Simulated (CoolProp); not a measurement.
A single-stage vapour-compression cycle with the fluid: evaporating at 220.15 K (dew point), condensing at 275.15 K (bubble point), superheat 8 K, subcooling 0 K, compressor efficiency 0.7, no pressure losses. The same conditions are run with several fluids, on thermodynamics alone (safety and materials aside).

Values from CoolProp's reference Helmholtz-energy equation of state of each fluid (R142b: Lemmon 2006; R13: Platzer 1990; R407C: Lemmon 2003; R143a: Lemmon and Jacobsen 2000; R1234ze(E): Thol 2016; nitrous oxide: Lemmon 2006). The equations of Platzer and Polt are older, rougher fits. Blends and air are pseudo-pure fits.

| fluid | cooling COP | pressure ratio | discharge temperature (K) | refrigerating effect (kJ/kg) | volumetric capacity (kJ/m³) |
|---|---|---|---|---|---|
| R142b | (withheld) | 13.9 | 332.6 | 186 | (withheld) |
| R13 | (withheld) | 5.56 | (withheld) | (withheld) | 1800 |
| R407C | 1.90 | 14.3 | 353.4 | 183 | 359 |
| R143a | 2.15 | 8.62 | 320.6 | 160 | 563 |
| R1234ze(E) | 2.21 | (withheld) | (withheld) | 150 | 159 |
| nitrous oxide | 1.92 | 5.71 | 376.2 | 230 | 3330 |

Question: Complete the blanks.

Answer: 
- R142b, cooling COP: 2.29
- R142b, volumetric capacity (kJ/m³): 111
- R13, cooling COP: 1.83
- R13, discharge temperature (K): 316.4
- R13, refrigerating effect (kJ/kg): 80.0
- R1234ze(E), pressure ratio: 13.3
- R1234ze(E), discharge temperature (K): 313.6
